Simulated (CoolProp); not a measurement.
CF3OCH3 (HFE-143m) along the isobar 4.36 bar: density (kg/m³) from the reference equation and from simpler models built on Tc = 104.8 °C, pc = 36.45 bar, ω = 0.289; each cubic takes its own stable root.

Values from CoolProp's reference Helmholtz-energy equation of state, Akasaka 2012.

| T (°C) | phase | reference |
|---|---|---|
| 75.75 | gas | 16.02 |
| 83.65 | gas | 15.58 |
| 91.55 | gas | 15.17 |
| 99.45 | gas | 14.79 |
| 107.35 | gas | 14.43 |
| 115.25 | gas | 14.09 |
| 123.15 | gas | 13.76 |
| 131.05 | gas | 13.46 |
| 138.95 | gas | 13.16 |
| 146.85 | gas | 12.89 |

### Question
How far does each simpler model (ideal gas, van der Waals, Redlich-Kwong, Soave-Redlich-Kwong, Peng-Robinson) lie from the reference over these 10 states: mean and median of the absolute difference, and the worst?

### Answer
- ideal gas: mean 4.4 %, median 4.3 %, worst -6.1 % at 75.75 °C and 4.36 bar
- van der Waals: mean 0.9 %, median 0.8 %, worst -1.7 % at 75.75 °C and 4.36 bar
- Redlich-Kwong: mean 0.4 %, median 0.3 %, worst -0.9 % at 75.75 °C and 4.36 bar
- Soave-Redlich-Kwong: mean 0.4 %, median 0.4 %, worst -0.6 % at 75.75 °C and 4.36 bar
- Peng-Robinson: mean 0.1 %, median 0.1 %, worst +0.2 % at 146.85 °C and 4.36 bar
